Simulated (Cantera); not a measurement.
## Silicon carbide growth: SiF₄ + C₂H₄ + H₂

A closed system holds: 1 mol SiF₄, a varied amount of C₂H₄, 2.2 mol H₂, held at 2.90 mbar.

Equilibrium computed with Cantera from the NASA thermochemical tables; the gas is ideal and each condensed phase is pure. Candidate condensed phases: C, C₆H₆, C₇H₈, C₈H₁₈, Si, SiC; 113 gas species. The tables' values for SiF₂, SiF₃ are old estimates. Rates play no part.

Stable condensed phases:

```
T in K \ n(C₂H₄) in mol
         0.12 0.16 0.21 0.27 0.36 0.47 0.63 0.82  1.1
   1948     A    A    A    A    A    A    A    A    A
   1898     A    A    A    A    A    A    A    A    A
   1848     A    A    A    A    A    A    A    A    A
   1798     A    A    A    A    A    A    A    A    A
   1748     A    A    A    A    A    A    A    A    A
   1698     A    A    A    A    A    A    A    A    A
   1648     A    A    A    A    A    A    A    A    A
   1598     A    A    A    A    A    A    A    A    A
   1548     A    A    A    A    A    A    A    A    A
   1498     A    A    A    A    A    A    A    A    A
   1448     A    A    A    A    A    A    A    A    A
   1398     A    A    A    A    A    A    A    A    B
   1348     A    A    A    A    A    A    A    B    B
```

A: C; B: C + SiC.
